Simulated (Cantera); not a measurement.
A closed system holds: 1 mol SiHCl₃, 0.093 mol C₂H₂, 1 mol H₂, a varied amount of CH₄, held at 660 Pa.

Equilibrium computed with Cantera from the NASA thermochemical tables; the gas is ideal and each condensed phase is pure. Candidate condensed phases: C, C₆H₆, C₇H₈, C₈H₁₈, Si, SiC; 109 gas species. The tables' values for SiCl₃ are old estimates. The numbers say what is thermodynamically allowed, not how fast it happens.

Stable condensed phases, one row left out:

```
T in K \ n(CH₄) in mol
         0.35  0.4 0.47 0.54 0.63 0.72 0.84 0.97  1.1  1.3  1.5  1.8    2
   2023     A    B    B    B    B    B    B    B    B    B    B    B    B
   1948     A    A    B    B    B    B    B    B    B    B    B    B    B
   1873     A    A    B    B    B    B    B    B    B    B    B    B    B
   1723     A    A    A    A    B    B    B    B    B    B    B    B    B
   1648     A    A    A    A    B    B    B    B    B    B    B    B    B
   1573     A    A    A    A    A    B    B    B    B    B    B    B    B
   1498     A    A    A    A    A    B    B    B    B    B    B    B    B
   1423     A    A    A    A    A    B    B    B    B    B    B    B    B
   1348     A    A    A    A    A    B    B    B    B    B    B    B    B
   1273     A    A    A    A    B    B    B    B    B    B    B    B    B
   1198     A    A    A    A    B    B    B    B    B    B    B    B    B
```

A: SiC; B: C + SiC.

Q: Give the row for 1798 K.

A: 0.35: SiC; 0.4: SiC; 0.47: SiC; 0.54: C + SiC; 0.63: C + SiC; 0.72: C + SiC; 0.84: C + SiC; 0.97: C + SiC; 1.1: C + SiC; 1.3: C + SiC; 1.5: C + SiC; 1.8: C + SiC; 2: C + SiC.
